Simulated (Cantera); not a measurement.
An isothermal, constant-pressure homogeneous reactor starts with C₂H₄ : O₂ : N₂ = 0.01 : 0.0021 : 1 (molar parts), at 1175 K and 3750 Torr. Integrator tolerance rtol = 1e-08.

Cantera simulation using GRI-Mech 3.0 (53 species, 325 reactions); the numbers are that mechanism's predictions, not measurements. GRI-Mech 3.0 was tuned for natural gas; its chemistry of ethylene as a main component is partial and can be far from experiment. GRI-Mech 3.0 stops at C3 and has no aromatics, soot or wall deposition, so with more carbon than oxygen in the feed, carbon stays in small species such as C2H2 where larger ones or solid carbon would form.

Problem. What does this change do: pressure from 3750 Torr to 2480 Torr?

Solution. 
```tsv
quantity	before	after
x(C₂H₄) at 40.0 s	0.00239 (gas-phase equilibrium 0.000359)	0.00204 (gas-phase equilibrium 0.000305)
x(O₂) at 40.0 s	<1e-12 (gas-phase equilibrium <1e-12)	<1e-12 (gas-phase equilibrium <1e-12)
x(CH₄) at 40.0 s	0.00184 (gas-phase equilibrium 0.00406)	0.00148 (gas-phase equilibrium 0.00352)
x(CH₂CO) at 40.0 s	4.51e-8 (gas-phase equilibrium 2.10e-9)	4.20e-8 (gas-phase equilibrium 1.57e-9)
x(CH₃) at 40.0 s	9.67e-8 (gas-phase equilibrium 5.75e-8)	9.02e-8 (gas-phase equilibrium 5.70e-8)
x(HCN) at 40.0 s	4.87e-9 (gas-phase equilibrium 0.00923)	7.37e-9 (gas-phase equilibrium 0.00971)
```
